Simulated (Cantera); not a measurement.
Mixture: 10.1 % C2H4, 18.9 % O2, 71.0 % N2, at 3100000 Pa, adiabatic and at constant volume. Ignition delay is the time to a rise of 400 K.

Computed with Cantera and GRI-Mech 3.0 (53 species, 325 reactions). GRI-Mech 3.0 was tuned for natural gas; its chemistry of ethylene as a main component is partial and can be far from experiment. The pressure lies above the range GRI-Mech 3.0 was tuned for (to about 10 atm).

Question: Predict: delay at 1148 K; delay at 1248 K; delay at 1348 K; delay at 1448 K; delay at 1548 K; apparent activation energy between 1498 and 1598 K.

Answer: 
```
Item                                                    Result
--------------------------------------------------  ----------
delay at 1148 K                                        2.32 ms
delay at 1248 K                                       0.336 ms
delay at 1348 K                                        46.1 µs
delay at 1448 K                                        8.29 µs
delay at 1548 K                                        2.22 µs
apparent activation energy between 1498 and 1598 K  210 kJ/mol
```
